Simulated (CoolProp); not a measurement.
The fluid at 393.15 K and 0.81 MPa flows at 0.14 m/s in a round tube of 100 mm bore and 0.25 µm roughness, fully developed (64/Re and Nu = 3.66 if laminar; Colebrook and Gnielinski if turbulent). The same conditions are run with several fluids, on thermodynamics alone (safety and materials aside).

Computed with CoolProp (reference Helmholtz-energy equation of state of each fluid (oxygen: Schmidt 1985; R125: Lemmon 2005; R1234ze(E): Thol 2016; R143a: Lemmon and Jacobsen 2000; R236EA: Rui 2013)).

| fluid | Reynolds number | Darcy friction factor | pressure drop (Pa/m) | heat-transfer coefficient (W/(m² K)) | mass flow (kg/h) |
|---|---|---|---|---|---|
| oxygen | (withheld) | (withheld) | 0.0303 | 4.78 | 31.4 |
| R125 | 25600 | 0.0244 | (withheld) | (withheld) | 123 |
| R1234ze(E) | (withheld) | 0.0243 | (withheld) | (withheld) | 121 |
| R143a | 20800 | 0.0256 | 0.0552 | 12.9 | (withheld) |
| R236EA | 40300 | 0.0219 | 0.0905 | 19.3 | 167 |

### Question
Fill in the missing entries.

### Answer

- oxygen, Reynolds number: 4330
- oxygen, Darcy friction factor: 0.0390
- R125, pressure drop (Pa/m): 0.0745
- R125, heat-transfer coefficient (W/(m² K)): 13.9
- R1234ze(E), Reynolds number: 26200
- R1234ze(E), pressure drop (Pa/m): 0.0726
- R1234ze(E), heat-transfer coefficient (W/(m² K)): 14.8
- R143a, mass flow (kg/h): 87.0

Above 300 K oxygen's equation is extrapolated.

Transport values come from each fluid's own correlations; those of R1234ze(E), R143a, R236EA are estimates that may be off by 10 % or more.
